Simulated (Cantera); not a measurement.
Feed: 1 mol Fe2O3, 0.37 mol SO3, 4.5 mol N2, 0.58 mol SO2.

Cantera equilibrium calculation (NASA polynomials, part measured and part estimated; ideal gas, pure solids and liquids). Candidate condensed phases: Fe, FeO, FeS, FeSO4, FeS2, Fe2O3, Fe2(SO4)3, Fe3O4, S; 19 gas species. Mutual solubility and eutectic melting of coexisting phases are not modelled. The numbers say what is thermodynamically allowed, not how fast it happens.

Stable condensed phases, one row left out:

```
T in °C \ P in Pa
            1000    2300    5400   13000   29000   68000  160000  370000  860000 2000000
   1425        A       A       A       A       A       A       A       A       B       C
   1375        A       A       A       A       A       A       A       B       C       C
   1275        A       A       A       A       B       C       C       C       C       C
   1225        A       A       A       B       C       C       C       C       C       C
   1175        A       B       C       C       C       C       C       C       C       C
   1125        B       C       C       C       C       C       C       C       C       C
   1075        C       C       C       C       C       C       C       C       C       C
   1025        C       C       C       C       C       C       C       C       C       C
    975        C       C       C       C       C       C       C       C       C       C
    925        C       C       C       C       C       C       C       C       C       C
    875        C       C       C       C       C       C       C       C       C       C
    825        C       C       C       C       C       C       C       C       C       C
    775        C       C       C       C       C       C       C       C       C       D
```

A: Fe3O4; B: Fe2O3 + Fe3O4; C: Fe2O3; D: Fe2O3 + Fe2(SO4)3.

**Question.** Give the row for 1325 °C.

**Answer.** 1000: Fe3O4; 2300: Fe3O4; 5400: Fe3O4; 13000: Fe3O4; 29000: Fe3O4; 68000: Fe3O4; 160000: Fe2O3 + Fe3O4; 370000: Fe2O3; 860000: Fe2O3; 2000000: Fe2O3.
